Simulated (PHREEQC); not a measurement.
PHREEQC input (Pitzer model, pitzer.dat):

```
SOLUTION 1
  temp 50
  units mol/kgw
  pH 7 charge
  S(6) 0.3
  Mg 0.3
  Cl 5.296
  K 0.096
  Na 5.2
END
```

Output (species under 1e-10 mol/kgw left out):

```
Initial solution 1.

-----------------------------Solution composition------------------------------

	Elements           Molality       Moles

	Cl                5.296e+00   5.296e+00
	K                 9.600e-02   9.600e-02
	Mg                3.000e-01   3.000e-01
	Na                5.200e+00   5.200e+00
	S(6)              3.000e-01   3.000e-01

----------------------------Description of solution----------------------------

                                       pH  =   5.549      Charge balance
                                       pe  =   4.000
    Specific Conductance (µS/cm,  50°C)  = 334802
                        Density (g/cm³)  =   1.18905
                               Volume (L)  =   1.13298
                        Activity of water  =   0.778
                 Ionic strength (mol/kgw)  =   6.496e+00
                       Mass of water (kg)  =   1.000e+00
                 Total alkalinity (eq/kg)  =   1.598e-17
                       Temperature (°C)  =  50.00
                  Electrical balance (eq)  =   1.021e-14
 Percent error, 100*(Cat-|An|)/(Cat+|An|)  =   0.00
                               Iterations  =  14
                         Gamma iterations  =   6
                      Osmotic coefficient  =   1.24746
                         Density of water  =   0.98803
                                  Total H  = 1.110124e+02
                                  Total O  = 5.670622e+01

----------------------------Distribution of species----------------------------

                                                    MacInnes  MacInnes
                                MacInnes       Log       Log       Log    mole V
   Species          Molality    Activity  Molality  Activity     Gamma  cm³/mol

   H+              5.792e-07   2.827e-06    -6.237    -5.549     0.689      0.00
   OH-             5.500e-08   1.506e-08    -7.260    -7.822    -0.563      6.29
   H2O             5.551e+01   7.776e-01     1.744    -0.109     0.000     18.23
Cl            5.296e+00
   Cl-             5.296e+00   3.407e+00     0.724     0.532    -0.192     20.47
K             9.600e-02
   K+              9.600e-02   7.400e-02    -1.018    -1.131    -0.113     12.34
Mg            3.000e-01
   Mg+2            3.000e-01   6.748e-01    -0.523    -0.171     0.352    -18.26
   MgOH+           3.988e-06   2.158e-06    -5.399    -5.666    -0.267     (0)
Na            5.200e+00
   Na+             5.200e+00   7.443e+00     0.716     0.872     0.156      1.65
S(6)          3.000e-01
   SO4-2           3.000e-01   2.342e-03    -0.523    -2.630    -2.108     27.33
   HSO4-           3.464e-06   1.300e-06    -5.460    -5.886    -0.426     43.34

------------------------------Saturation indices-------------------------------

  Phase               SI** log IAP   log K(323 K,   1 atm)

  Arcanite         -3.26     -4.89   -1.63  K2SO4
  Bischofite       -4.05      0.24    4.28  MgCl2:6H2O
  Brucite          -5.21    -15.82  -10.60  Mg(OH)2
  Carnallite       -4.81     -0.36    4.45  KMgCl3:6H2O
  Epsomite         -1.87     -3.57   -1.69  MgSO4:7H2O
  Glaserite        -4.32     -7.78   -3.46  NaK3(SO4)2
  H2O(g)           -1.03     -0.11    0.92  H2O
  Halite           -0.21      1.40    1.62  NaCl
  Hexahydrite      -1.82     -3.46   -1.64  MgSO4:6H2O
  Kainite          -3.53     -3.73   -0.19  KMgClSO4:3H2O
  Kieserite        -2.14     -2.91   -0.77  MgSO4:H2O
  Leonhardite      -2.35     -3.24   -0.89  MgSO4:4H2O
  Leonite          -4.15     -8.13   -3.98  K2Mg(SO4)2:4H2O
  MgCl2_2H2O      -11.96      0.68   12.64  MgCl2:2H2O
  MgCl2_4H2O       -6.02      0.46    6.47  MgCl2:4H2O
  Mirabilite       -1.61     -1.98   -0.36  Na2SO4:10H2O
  Misenite        -49.94    -60.75  -10.81  K8H6(SO4)7
  Pentahydrite     -2.06     -3.35   -1.28  MgSO4:5H2O
  Schoenite        -4.02     -8.35   -4.33  K2Mg(SO4)2:6H2O
  Sylvite          -1.71     -0.60    1.12  KCl
  Thenardite       -0.46     -0.89   -0.42  Na2SO4

**For a gas, SI = log10(fugacity). Fugacity = pressure * phi / 1 atm.
  For ideal gases, phi = 1.
```

Precipitation was switched off in this run. At this temperature some constants are extrapolated from 25 °C, and those without enthalpy data are left unchanged. Rows of some solids may be left out of the saturation table. The pe isn't typed and stays at its default of 4, so the indices of metals, sulfur and redox gases mean little. Solids whose constants lack an enthalpy keep their 25 °C log K in the table.
